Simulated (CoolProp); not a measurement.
A simple Rankine cycle with diethyl ether: condensing at 309.15 K, boiler at 2.02 MPa, turbine inlet 547 K, turbine efficiency 0.75, pump efficiency 0.8, no recuperator. Each further row changes one setting.

Model: reference Helmholtz-energy equation of state, Thol 2014, in CoolProp.

| case | thermal efficiency (%) | net work (kJ/kg) | heat in (kJ/kg) | turbine exit temperature (K) | volume ratio over the turbine |
|---|---|---|---|---|---|
| as stated | 14.2 | [?] | 817 | 484.0 | 18.7 |
| condensing temperature 301.15 K | 15.2 | [?] | [?] | 478.8 | 24.7 |
| boiler pressure 1.41 MPa | 12.7 | 105 | 827 | [?] | [?] |
| turbine efficiency 0.65 | 12.2 | [?] | 817 | [?] | 19.0 |

Problem. Complete the blanks.

Solution. 
- as stated, net work (kJ/kg): 116
- condensing temperature 301.15 K, net work (kJ/kg): 127
- condensing temperature 301.15 K, heat in (kJ/kg): 836
- boiler pressure 1.41 MPa, turbine exit temperature (K): 493.3
- boiler pressure 1.41 MPa, volume ratio over the turbine: 12.8
- turbine efficiency 0.65, net work (kJ/kg): 99.9
- turbine efficiency 0.65, turbine exit temperature (K): 491.2
